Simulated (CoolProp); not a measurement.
A single-stage vapour-compression cycle with the fluid: evaporating at 296.15 K (dew point), condensing at 327.15 K (bubble point), superheat 8 K, subcooling 5 K, compressor efficiency 0.9, no pressure losses. The same conditions are run with several fluids, on thermodynamics alone (safety and materials aside).

The numbers come from the reference Helmholtz-energy equation of state of each fluid (R152A: Outcalt 1996; R1234ze(E): Thol 2016; R125: Lemmon 2005; cyclohexane: Zhou 2014; R1234ze(Z): Akasaka 2019; R245fa: Akasaka 2015) in CoolProp.

| fluid | cooling COP | pressure ratio | discharge temperature (K) | refrigerating effect (kJ/kg) | volumetric capacity (kJ/m³) |
|---|---|---|---|---|---|
| R152A | 7.57 | 2.31 | 345.0 | 243 | … |
| R1234ze(E) | 7.47 | 2.35 | 334.6 | 139 | 3310 |
| R125 | 6.26 | 2.12 | 338.1 | 82.6 | 6580 |
| cyclohexane | 8.11 | 3.53 | 336.7 | 354 | 141 |
| R1234ze(Z) | 7.87 | 2.65 | 337.0 | 180 | 1440 |
| R245fa | 7.84 | 2.82 | … | 165 | … |

### Question
Fill in the missing entries.

### Answer

- R152A, volumetric capacity (kJ/m³): 4060
- R245fa, discharge temperature (K): 332.5
- R245fa, volumetric capacity (kJ/m³): 1260
